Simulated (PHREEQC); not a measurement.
**Brackish or sea water: an equilibrium model**

Synthetic water in mg/kgw, 60 °C, pH 6.81, pe -0.1: Na 4020; K 1070; Ca 195; Mg 1240; Cl 9340; S(6) as SO4 2820; Alkalinity as HCO3 25.5; Li 3.45; Ba 2.75; Br 89.5; Fe(2) 6.43; Sr 177.

Cl is adjusted to close the charge balance.
Valence states are taken as typed.

The numbers come from PHREEQC with the ion-association model, phreeqc.dat.

Problem. Give the saturation index SI = log(IAP/K) of Celestite (SrSO4), Barite (BaSO4), Halite (NaCl), Melanterite (FeSO4:7H2O), before anything precipitates. Which could form?

Solution. Celestite +0.92; Barite +1.53; Halite -3.28; Melanterite -5.38. Supersaturated: Celestite, Barite. (pH 6.81.)

Constants without temperature data keep their 25 °C values here.

A positive SI says that a solid can form, not how fast.
